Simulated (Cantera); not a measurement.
A Cantera script and what it prints.

```python
import numpy as np
import cantera as ct

gas_names = [...]  # 139 gases of nasa_gas.yaml made of C, H, N, O, Ti
cond_names = """
    C(gr) C6H6(L) C7H8(L) C8H18(L),n-octa H2O(s) H2O(L) Ti(a) Ti(b) Ti(L) TiC(s) TiC(L) TiN(s) TiN(L)
    TiO(a) TiO(b) TiO(L) TiO2(ru) TiO2(L) Ti2O3(a) Ti2O3(b) Ti2O3(L) Ti3O5(a) Ti3O5(b) Ti3O5(L) Ti4O7(s)
    Ti4O7(L)
""".split()


# ... load() reads the species with a 1 bar reference pressure and builds the phases ...
atoms = {
    'TiO2': {'Ti': 1, 'O': 2},
    'CH4': {'C': 1, 'H': 4},
    'N2': {'N': 2},
}
top_T = {'C(gr)': 4500}  # K; cautious upper limits of use, not melting points


# ... equilibrate(T, P, feed) seeds the gas with the atoms and calls Mixture.equilibrate('TP', solver="vcs", rtol=1e-11, max_steps=5000) ...
results = []
feed = {'TiO2': 1, 'CH4': 3.8, 'N2': 3.2}  # mol
P = 89000  # Pa
for T in [1550, 1600, 1650, 1700, 1750, 1800, 1850, 1900, 1950, 2000, 2050, 2100, 2150, 2200]:
    mix = equilibrate(T, P, feed)
    results.append((T, P, feed, dict(zip(mix.species_names, mix.species_moles))))

top = {s: max(r[3][s] / sum(r[3][g] for g in gas_names) for r in results) for s in gas_names}
cols = sorted((s for s in top if top[s] > 1e-06), key=lambda s: -top[s])[:7]
seen = [c for c in cond_names if any(r[3].get(c, 0) > 1e-12 for r in results)]
print("log10 of partial pressures in bar; condensed amounts in mol")
print(f"{'T/K':>10s}" + "".join(f"{s[:9]:>10s}" for s in cols + seen))
for T, P, feed, n in results:
    ng = sum(n[g] for g in gas_names)
    print(f"{T:10.4g}" + "".join(f"{np.log10(max(n[s] / ng * P / 1e5, 1e-99)):10.3f}" for s in cols)
          + "".join(f"{n.get(c, 0):10.4g}" for c in seen))
```

Result:

```
log10 of partial pressures in bar; condensed amounts in mol
       T/K        H2        N2        CO       HCN         H C2H2,acet       HNC     C(gr)    TiC(s)    TiN(s)
      1550    -0.261    -0.709    -0.839    -3.313    -4.632    -5.055    -5.017     1.786         0         1
      1600    -0.261    -0.710    -0.839    -3.174    -4.395    -4.821    -4.815     1.784         0         1
      1650    -0.261    -0.710    -0.839    -3.044    -4.172    -4.601    -4.625     1.782         0         1
      1700    -0.261    -0.710    -0.839    -2.922    -3.962    -4.395    -4.446     1.778         0         1
      1750    -0.278    -0.654    -0.857    -2.787    -3.773    -4.218    -4.258    0.7707         1         0
      1800    -0.278    -0.655    -0.857    -2.678    -3.585    -4.034    -4.099    0.7632         1         0
      1850    -0.279    -0.655    -0.857    -2.576    -3.408    -3.861    -3.949    0.7538         1         0
      1900    -0.279    -0.656    -0.857    -2.479    -3.240    -3.697    -3.808    0.7421         1         0
      1950    -0.280    -0.657    -0.857    -2.387    -3.081    -3.542    -3.673    0.7278         1         0
      2000    -0.280    -0.658    -0.857    -2.301    -2.929    -3.395    -3.546    0.7106         1         0
      2050    -0.281    -0.659    -0.857    -2.218    -2.785    -3.255    -3.425      0.69         1         0
      2100    -0.282    -0.661    -0.857    -2.140    -2.648    -3.123    -3.311    0.6656         1         0
      2150    -0.284    -0.662    -0.858    -2.066    -2.517    -2.997    -3.202    0.6368         1         0
      2200    -0.285    -0.664    -0.858    -1.996    -2.392    -2.877    -3.098    0.6033         1         0
```

These are equilibrium values from Cantera (NASA tables, ideal gas, pure condensed phases), not measurements of a reactor. TiN, TiC: taken at fixed stoichiometry. Condensed phases not in the tables: solid solutions among these carbides, nitrides and lower oxides.
